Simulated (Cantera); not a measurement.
Cantera with NASA thermochemical tables; ideal gases at 1 bar, condensed phases pure. Values are per mole of reaction as written; species without (g) are pure solids or liquids, kept so even where they would boil at 1 bar.

H2(g) + 2 O(g) + 2 Cs(g) → 2 CsOH

```json
[
 {"T (K)": "473", "ΔH° (kJ)": "-1476.3", "ΔS° (J/K)": "-585.1", "ΔG° (kJ)": "-1199.6", "log10 K": "132.47", "condensed phases": "CsOH(s)"},
 {"T (K)": "573", "ΔH° (kJ)": "-1458.8", "ΔS° (J/K)": "-550.3", "ΔG° (kJ)": "-1143.5", "log10 K": "104.24", "condensed phases": "CsOH(s)"},
 {"T (K)": "673", "ΔH° (kJ)": "?", "ΔS° (J/K)": "?", "ΔG° (kJ)": "?", "log10 K": "?", "condensed phases": "CsOH(l)"},
 {"T (K)": "773", "ΔH° (kJ)": "?", "ΔS° (J/K)": "?", "ΔG° (kJ)": "?", "log10 K": "?", "condensed phases": "CsOH(l)"},
 {"T (K)": "873", "ΔH° (kJ)": "-1434.7", "ΔS° (J/K)": "-513.6", "ΔG° (kJ)": "-986.3", "log10 K": "59.01", "condensed phases": "CsOH(l)"},
 {"T (K)": "973", "ΔH° (kJ)": "-1429.7", "ΔS° (J/K)": "-508.2", "ΔG° (kJ)": "-935.2", "log10 K": "50.21", "condensed phases": "CsOH(l)"},
 {"T (K)": "1073", "ΔH° (kJ)": "?", "ΔS° (J/K)": "?", "ΔG° (kJ)": "?", "log10 K": "?", "condensed phases": "CsOH(l)"},
 {"T (K)": "1173", "ΔH° (kJ)": "?", "ΔS° (J/K)": "?", "ΔG° (kJ)": "?", "log10 K": "?", "condensed phases": "CsOH(l)"}
]
```

Some entries are withheld; supply them.


- 673, ΔH° (kJ): -1444.7
- 673, ΔS° (J/K): -526.6
- 673, ΔG° (kJ): -1090.3
- 673, log10 K: 84.62
- 773, ΔH° (kJ): -1439.7
- 773, ΔS° (J/K): -519.7
- 773, ΔG° (kJ): -1038.0
- 773, log10 K: 70.14
- 1073, ΔH° (kJ): -1424.7
- 1073, ΔS° (J/K): -503.3
- 1073, ΔG° (kJ): -884.6
- 1073, log10 K: 43.06
- 1173, ΔH° (kJ): -1419.8
- 1173, ΔS° (J/K): -498.9
- 1173, ΔG° (kJ): -834.5
- 1173, log10 K: 37.16
